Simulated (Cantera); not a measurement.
Silicon oxide and oxynitride deposition: TEOS + N₂O + N₂

A closed system holds: 1 mol TEOS, a varied amount of N₂O, 1.8 mol N₂, at 7.50 Torr.

Equilibrium computed with Cantera from the NASA thermochemical tables; the gas is ideal and each condensed phase is pure. Candidate condensed phases: C, C₆H₆, C₇H₈, C₈H₁₈, H₂O, Si, SiC, SiO₂, Si₂N₂O, Si₃N₄; 151 gas species. The feed counts by its element totals alone. Mutual solubility and eutectic melting of coexisting phases are not modelled. The tables hold silica as quartz up to 1696 K and as liquid above; real silica turns to tridymite and cristobalite and melts near 1996 K. Rates play no part.

Stable condensed phases:

```
T in K \ n(N₂O) in mol
         1.7 2.6 3.8 5.7 8.5  13  19  28  42
   1975    A   A   B   C   D   D   D   D   D
   1875    A   A   B   D   D   D   D   D   D
   1775    A   A   B   D   D   D   D   D   D
   1675    A   A   B   D   D   D   D   D   D
   1575    A   A   E   F   D   D   D   D   D
   1475    G   G   G   F   D   D   D   D   D
   1375    G   G   G   F   D   D   D   D   D
   1275    G   G   G   F   D   D   D   D   D
   1175    H   H   H   H   D   D   D   D   D
   1075    H   H   H   H   D   D   D   D   D
    975    H   H   H   H   D   D   D   D   D
    875    H   H   H   H   D   D   D   D   D
```

A: C + SiC; B: SiC; C: gas only; D: SiO₂; E: SiC + Si₂N₂O; F: SiO₂ + Si₂N₂O; G: C + Si₂N₂O; H: C + SiO₂.
